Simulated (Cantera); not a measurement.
A perfectly stirred reactor is fed with C2H4 : O2 : N2 = 1 : 3.9 : 14.6 (molar parts), equivalence ratio 0.77, at 2.47 atm; it is adiabatic with a 800 K inlet, and is followed from long to short residence time, starting on the burning branch (τ in s: 0.2, 0.05, 0.013, 0.0033, 0.00085, 0.00022, 5.6e-05, 1.4e-05, 3.7e-06).

Cantera simulation using GRI-Mech 3.0 (53 species, 325 reactions); the numbers are that mechanism's predictions, not measurements. GRI-Mech 3.0 was tuned for natural gas; its chemistry of ethylene as a main component is partial and can be far from experiment.

x: mole fraction; the columns are a selection and need not sum to one.

```json
[
 {"τ (s)": "0.20", "T (K)": "2434", "x C2H4": "1.35e-7", "x O2": "0.0439", "x H2O": "0.0972", "x CH2": "…", "x CH2CO": "3.68e-8", "x CO2": "0.0944"},
 {"τ (s)": "0.050", "T (K)": "2435", "x C2H4": "5.25e-7", "x O2": "0.0446", "x H2O": "0.0971", "x CH2": "…", "x CH2CO": "1.47e-7", "x CO2": "0.0942"},
 {"τ (s)": "0.013", "T (K)": "2432", "x C2H4": "1.89e-6", "x O2": "0.0461", "x H2O": "0.0967", "x CH2": "…", "x CH2CO": "5.66e-7", "x CO2": "0.0934"},
 {"τ (s)": "0.0033", "T (K)": "2412", "x C2H4": "6.35e-6", "x O2": "0.0482", "x H2O": "0.0956", "x CH2": "…", "x CH2CO": "2.27e-6", "x CO2": "0.0911"},
 {"τ (s)": "0.00085", "T (K)": "2349", "x C2H4": "1.81e-5", "x O2": "0.0509", "x H2O": "0.0930", "x CH2": "…", "x CH2CO": "8.86e-6", "x CO2": "0.0852"},
 {"τ (s)": "0.00022", "T (K)": "2238", "x C2H4": "4.88e-5", "x O2": "0.0547", "x H2O": "0.0886", "x CH2": "…", "x CH2CO": "3.05e-5", "x CO2": "0.0761"},
 {"τ (s)": "5.6e-5", "T (K)": "2094", "x C2H4": "0.000153", "x O2": "0.0603", "x H2O": "0.0835", "x CH2": "…", "x CH2CO": "9.65e-5", "x CO2": "0.0643"},
 {"τ (s)": "1.4e-5", "T (K)": "1916", "x C2H4": "0.000743", "x O2": "0.0735", "x H2O": "0.0789", "x CH2": "…", "x CH2CO": "0.000378", "x CO2": "0.0442"},
 {"τ (s)": "3.7e-6", "T (K)": "800", "x C2H4": "0.0513", "x O2": "0.200", "x H2O": "<1e-12", "x CH2": "<1e-12", "x CH2CO": "<1e-12", "x CO2": "<1e-12"}
]
```

### Question
Complete the blanks.

### Answer

- 0.20, x CH2: 6.85e-9
- 0.050, x CH2: 2.71e-8
- 0.013, x CH2: 1.00e-7
- 0.0033, x CH2: 3.56e-7
- 0.00085, x CH2: 1.06e-6
- 0.00022, x CH2: 2.74e-6
- 5.6e-5, x CH2: 7.22e-6
- 1.4e-5, x CH2: 2.38e-5
